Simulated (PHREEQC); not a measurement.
Part of a PHREEQC output (ion-association model, phreeqc.dat) (species under 1e-09 mol/kgw left out):

```
Initial solution 1.

-----------------------------Solution composition------------------------------

	Elements           Molality       Moles

	F                 3.140e-01   3.140e-01
	N(-3)             6.300e-02   6.300e-02
	Si                1.600e-02   1.600e-02

----------------------------Description of solution----------------------------

                                       pH  =   2.211      Charge balance
                                       pe  =   4.000
    Specific Conductance (µS/cm,  25°C)  = 7212
                        Density (g/cm³)  =   1.00056
                               Volume (L)  =   1.00717
                        Activity of water  =   0.995
                 Ionic strength (mol/kgw)  =   8.641e-02
                       Mass of water (kg)  =   1.000e+00
                 Total alkalinity (eq/kg)  =  -2.510e-01
                       Temperature (°C)  =  25.00
                  Electrical balance (eq)  =   7.054e-13
 Percent error, 100*(Cat-|An|)/(Cat+|An|)  =   0.00
                               Iterations  =  11
                                  Total H  = 1.114514e+02
                                  Total O  = 5.550622e+01

----------------------------Distribution of species----------------------------

                                               Log       Log       Log    mole V
   Species          Molality    Activity  Molality  Activity     Gamma  cm³/mol

   H+              7.408e-03   6.159e-03    -2.130    -2.211    -0.080      0.00
   H2O             5.551e+01   9.951e-01     1.744    -0.002     0.000     18.07
F             3.140e-01
   HF              1.647e-01   1.680e-01    -0.783    -0.775     0.009     12.50
   F-              2.355e-02   1.819e-02    -1.628    -1.740    -0.112     -1.07
   SiF6-2          1.600e-02   6.305e-03    -1.796    -2.200    -0.404     43.56
   HF2-            1.486e-02   1.173e-02    -1.828    -1.931    -0.103     22.31
N(-3)         6.300e-02
   NH4+            6.300e-02   4.771e-02    -1.201    -1.321    -0.121     18.16
   NH3             4.327e-09   4.414e-09    -8.364    -8.355     0.009     24.42
Si            1.600e-02
   SiF6-2          1.600e-02   6.305e-03    -1.796    -2.200    -0.404     43.56

------------------------------Saturation indices-------------------------------

  Phase               SI** log IAP   log K(298 K,   1 atm)

  Chalcedony       -9.55    -13.10   -3.55  SiO2
  H2(g)           -12.47    -15.57   -3.10  H2
  H2O(g)           -1.50     -0.00    1.50  H2O
  NH3(g)          -10.15     -8.36    1.80  NH3
  O2(g)           -58.35    -61.24   -2.89  O2
  Quartz           -9.12    -13.10   -3.98  SiO2
  SiO2(a)         -10.39    -13.10   -2.71  SiO2

**For a gas, SI = log10(fugacity). Fugacity = pressure * phi / 1 atm.
  For ideal gases, phi = 1.
```

### Question
What share of the F does its main species hold, and what mean charge does dissolved F carry?

### Answer
HF holds 52 % of the F; over all its species the charge per F is -0.22.

This is a speciation only: nothing precipitates in the calculation. SiF6-2 is the database's only silicon fluoride. Rows of some solids may be left out of the saturation table. The pe isn't typed and stays at its default of 4, so the indices of metals, sulfur and redox gases mean little. The printed conductance leaves out ions that have no diffusion coefficient in the database.
